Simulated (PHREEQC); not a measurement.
Part of a PHREEQC output (ion-association model, wateq4f.dat) (species under 1e-09 mol/kgw left out):

```
Initial solution 1.

-----------------------------Solution composition------------------------------

	Elements           Molality       Moles

	As(5)             2.700e-04   2.700e-04
	C(4)              2.120e-03   2.120e-03  Equilibrium with CO2(g)
	F                 9.000e-02   9.000e-02
	N(-3)             3.900e-02   3.900e-02
	S(6)              1.100e-04   1.100e-04
	Si                6.000e-03   6.000e-03

----------------------------Description of solution----------------------------

                                       pH  =   3.273      Charge balance
                                       pe  =   4.000
                        Activity of water  =   0.998
                 Ionic strength (mol/kgw)  =   4.569e-02
                       Mass of water (kg)  =   1.000e+00
                 Total alkalinity (eq/kg)  =  -5.149e-02
                       Total CO2 (mol/kg)  =   2.120e-03
                       Temperature (°C)  =  45.00
                  Electrical balance (eq)  =  -1.467e-13
 Percent error, 100*(Cat-|An|)/(Cat+|An|)  =  -0.00
                               Iterations  =  17
                                  Total H  = 1.111965e+02
                                  Total O  = 5.551198e+01

----------------------------Distribution of species----------------------------

                                               Log       Log       Log    mole V
   Species          Molality    Activity  Molality  Activity     Gamma  cm³/mol

   H+              6.249e-04   5.330e-04    -3.204    -3.273    -0.069      0.00
   H2O             5.551e+01   9.983e-01     1.744    -0.001     0.000     18.19
As(5)         2.700e-04
   H2AsO4-         2.447e-04   2.007e-04    -3.611    -3.697    -0.086     (0)
   H3AsO4          2.527e-05   2.554e-05    -4.597    -4.593     0.005     (0)
   HAsO4-2         6.239e-08   2.827e-08    -7.205    -7.549    -0.344     (0)
C(4)          2.120e-03
   CO2             2.118e-03   2.140e-03    -2.674    -2.670     0.005     (0)
   HCO3-           2.485e-06   2.058e-06    -5.605    -5.686    -0.082     (0)
F             9.000e-02
   F-              2.470e-02   2.005e-02    -1.607    -1.698    -0.091     (0)
   HF              2.305e-02   2.330e-02    -1.637    -1.633     0.005     (0)
   SiF6-2          6.000e-03   2.780e-03    -2.222    -2.556    -0.334     (0)
   HF2-            2.461e-03   1.998e-03    -2.609    -2.699    -0.091     (0)
   H2F2            6.623e-04   6.694e-04    -3.179    -3.174     0.005     (0)
N(-3)         3.900e-02
   NH4+            3.898e-02   3.198e-02    -1.409    -1.495    -0.086     (0)
   NH4SO4-         1.985e-05   1.638e-05    -4.702    -4.786    -0.084     (0)
   NH3             1.280e-07   1.280e-07    -6.893    -6.893     0.000     (0)
S(6)          1.100e-04
   SO4-2           8.614e-05   3.975e-05    -4.065    -4.401    -0.336     (0)
   NH4SO4-         1.985e-05   1.638e-05    -4.702    -4.786    -0.084     (0)
   HSO4-           4.010e-06   3.292e-06    -5.397    -5.483    -0.086     (0)
Si            6.000e-03
   SiF6-2          6.000e-03   2.780e-03    -2.222    -2.556    -0.334     (0)
   H4SiO4          1.934e-09   1.954e-09    -8.714    -8.709     0.005     (0)

------------------------------Saturation indices-------------------------------

  Phase               SI** log IAP   log K(318 K,   1 atm)

  As2O5(cr)       -17.06     -9.18    7.88  As2O5
  Chalcedony       -5.37     -8.71   -3.33  SiO2
  CO2(g)           -1.00     -2.67   -1.67  CO2
  Cristobalite     -5.37     -8.71   -3.33  SiO2
  H2(g)           -14.55    -17.78   -3.23  H2
  H2O(g)           -1.03     -0.00    1.03  H2O
  NH3(g)           -8.29     -6.89    1.39  NH3
  O2(g)           -47.77    -50.78   -3.01  O2
  Quartz           -5.00     -8.71   -3.70  SiO2
  Silicagel        -5.89     -8.71   -2.81  SiO2
  SiO2(a)          -6.15     -8.71   -2.56  SiO2

**For a gas, SI = log10(fugacity). Fugacity = pressure * phi / 1 atm.
  For ideal gases, phi = 1.
```

Question: What share of the S does its main species hold, and what mean charge does dissolved S carry?

Answer: SO4-2 holds 78 % of the S; over all its species the charge per S is -1.78.

Precipitation was switched off in this run. Species that the database lacks are ignored. Constants without temperature data keep their 25 °C values here. SiF6-2 is the database's only silicon fluoride. Rows of some solids may be left out of the saturation table. The pe isn't typed and stays at its default of 4, so the indices of metals, sulfur and redox gases mean little. Solids whose constants lack an enthalpy keep their 25 °C log K in the table.
